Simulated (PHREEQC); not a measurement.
Solution (4.1 °C): 0.021 mol/kgw NH3, 1e-05 mol/kgw H4SiO4 and 0.032 mol/kgw (CH3)4NCl. Closed to the air; pH follows from the charge balance.

All values are PHREEQC results (ion-association model, phreeqc.dat), not measurements.

Each row changes one thing in this solution. No solid was allowed to form.

| case | pH | ionic strength (mol/kgw) | NH3 (mol/kgw) | NH4+ (mol/kgw) |
|---|---|---|---|---|
| as made | 11.51 | 0.0327 | 0.0203 | 0.000660 |
| H4SiO4 from 1e-05 to 1.5e-05 mol/kgw | 11.50 | 0.0327 | 0.0203 | 0.000662 |
| H4SiO4 from 1e-05 to 0.0001 mol/kgw | … | 0.0327 | 0.0203 | 0.000704 |
| H4SiO4 left out | 11.51 | 0.0326 | 0.0204 | 0.000655 |
| NH3 from 0.021 to 0.0021 mol/kgw | … | 0.0322 | 0.00190 | 0.000204 |
| (CH3)4NCl left out | 11.50 | 0.000569 | 0.0204 | 0.000569 |
| 0.0059 mol/kgw H3PO4 added | … | 0.0498 | 0.00915 | 0.0118 |
| H4SiO4 replaced by K2SiO3 at the same molality | 11.51 | 0.0327 | 0.0204 | 0.000650 |
| (CH3)4NCl from 0.032 to 0.0064 mol/kgw | 11.50 | 0.00700 | 0.0204 | 0.000604 |

Problem. What belongs in the gaps?

Solution. 
- H4SiO4 from 1e-05 to 0.0001 mol/kgw, pH: 11.48
- NH3 from 0.021 to 0.0021 mol/kgw, pH: 10.98
- 0.0059 mol/kgw H3PO4 added, pH: 9.92

(CH3)4N+ isn't in the database: it is added as a free cation with an ion size of 4 Å. Away from 25 °C the constants follow the database's enthalpies or fits; those with neither stay at their 25 °C values.
